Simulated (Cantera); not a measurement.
What does this Cantera script print?

```python
import numpy as np
import cantera as ct

gas = ct.Solution("gri30.yaml")
gas.TPX = 1800, 110000, {'C3H8': 1, 'O2': 16.1, 'N2': 60.6}
reactor = ct.IdealGasConstPressureReactor(gas, energy="on", clone=False)
net = ct.ReactorNet([reactor])
net.rtol, net.atol = 1e-08, 1e-16
show = ['C3H8', 'O2', 'N2O', 'H2O2', 'CH2CO']
times = np.geomspace(2e-06, 2, 10)

steps = ct.SolutionArray(gas, extra=["t"])
rows = []
print(f"{'t/s':>10s}{'T/K':>9s}{'P/Pa':>11s}" + "".join(f"{s:>11s}" for s in show))
for t in times:
    while net.time < t:
        t_next = net.step()
        steps.append(gas.state, t=t_next)
    rows.append([np.interp(t, steps.t, y) for y in (steps.T, steps.P, *steps(*show).X.T)])
    print(f"{t:10.3e}{rows[-1][0]:9.1f}{rows[-1][1]:11.4g}" + "".join(f"{x:11.3e}" for x in rows[-1][2:]))
rate = np.gradient(steps.T, steps.t)
print("integrator steps:", len(steps.t))
if steps.T.max() > steps.T[0] + 200:
    print(f"time of steepest temperature rise: {steps.t[rate.argmax()]:.4e} s")
gas.TPX = 1800, 110000, {'C3H8': 1, 'O2': 16.1, 'N2': 60.6}
gas.equilibrate("HP")
print(f"equilibrium (HP): T = {gas.T:.1f} K  " + "  ".join(f"{s} {gas[s].X[0]:.3e}" for s in show))
```

It prints:

```
       t/s      T/K       P/Pa       C3H8         O2        N2O       H2O2      CH2CO
 2.000e-06   1784.2    1.1e+05  1.046e-02  2.059e-01  1.125e-09  1.690e-06  9.204e-06
 9.283e-06   1901.4    1.1e+05  3.270e-04  1.812e-01  3.130e-08  6.678e-06  1.779e-03
 4.309e-05   2143.1    1.1e+05 -2.137e-41  1.351e-01  5.108e-07  1.273e-07  4.176e-16
 2.000e-04   2297.7    1.1e+05 -4.401e-52  1.355e-01  6.560e-07  8.211e-08  2.189e-21
 9.283e-04   2407.5    1.1e+05  4.241e-46  1.380e-01  7.828e-07  9.936e-08 -3.757e-21
 4.309e-03   2410.7    1.1e+05  1.491e-53  1.374e-01  7.740e-07  1.048e-07  1.636e-22
 2.000e-02   2401.1    1.1e+05  6.778e-56  1.348e-01  7.862e-07  1.019e-07  1.390e-22
 9.283e-02   2389.2    1.1e+05  4.618e-56  1.317e-01  8.294e-07  9.837e-08  1.125e-22
 4.309e-01   2388.4    1.1e+05  4.491e-56  1.314e-01  8.336e-07  9.811e-08  1.107e-22
 2.000e+00   2388.4    1.1e+05  4.491e-56  1.314e-01  8.336e-07  9.811e-08  1.107e-22
integrator steps: 1593
time of steepest temperature rise: 1.0859e-05 s
equilibrium (HP): T = 2388.4 K  C3H8 9.690e-56  O2 1.314e-01  N2O 8.336e-07  H2O2 9.811e-08  CH2CO 1.534e-22
```

Detailed kinetics in Cantera: GRI-Mech 3.0 (53 species, 325 reactions). GRI-Mech 3.0 was tuned for natural gas; its chemistry of propane as a main component is partial and can be far from experiment.
